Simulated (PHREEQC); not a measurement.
PHREEQC input (ion-association model, phreeqc.dat):

```
SOLUTION 1
  temp 25
  units mmol/kgw
  pH 7 charge
  Si 0.0083
END
```

Output (species under 1e-08 mol/kgw left out):

```
Initial solution 1.

-----------------------------Solution composition------------------------------

	Elements           Molality       Moles

	Si                8.300e-06   8.300e-06

----------------------------Description of solution----------------------------

                                       pH  =   6.973      Charge balance
                                       pe  =   4.000
    Specific Conductance (µS/cm,  25°C)  = 0
                        Density (g/cm³)  =   0.99704
                               Volume (L)  =   1.00297
                        Activity of water  =   1.000
                 Ionic strength (mol/kgw)  =   1.065e-07
                       Mass of water (kg)  =   1.000e+00
                 Total alkalinity (eq/kg)  =  -3.970e-23
                       Temperature (°C)  =  25.00
                  Electrical balance (eq)  =   3.970e-23
 Percent error, 100*(Cat-|An|)/(Cat+|An|)  =   0.00
                               Iterations  =   3
                                  Total H  = 1.110125e+02
                                  Total O  = 5.550625e+01

----------------------------Distribution of species----------------------------

                                               Log       Log       Log    mole V
   Species          Molality    Activity  Molality  Activity     Gamma  cm³/mol

   H+              1.065e-07   1.065e-07    -6.972    -6.973    -0.000      0.00
   OH-             9.507e-08   9.503e-08    -7.022    -7.022    -0.000     -4.14
   H2O             5.551e+01   1.000e+00     1.744    -0.000     0.000     18.07
Si            8.300e-06
   H4SiO4          8.289e-06   8.289e-06    -5.082    -5.082     0.000     52.08
   H3SiO4-         1.148e-08   1.147e-08    -7.940    -7.940    -0.000     27.94

------------------------------Saturation indices-------------------------------

  Phase               SI** log IAP   log K(298 K,   1 atm)

  Chalcedony       -1.53     -5.08   -3.55  SiO2
  H2(g)           -21.99    -25.10   -3.10  H2
  H2O(g)           -1.50     -0.00    1.50  H2O
  O2(g)           -39.30    -42.19   -2.89  O2
  Quartz           -1.10     -5.08   -3.98  SiO2
  SiO2(a)          -2.37     -5.08   -2.71  SiO2

**For a gas, SI = log10(fugacity). Fugacity = pressure * phi / 1 atm.
  For ideal gases, phi = 1.
```

This is a speciation only: nothing precipitates in the calculation. Rows of some solids may be left out of the saturation table. The pe isn't typed and stays at its default of 4, so the indices of metals, sulfur and redox gases mean little. The printed conductance leaves out ions that have no diffusion coefficient in the database.
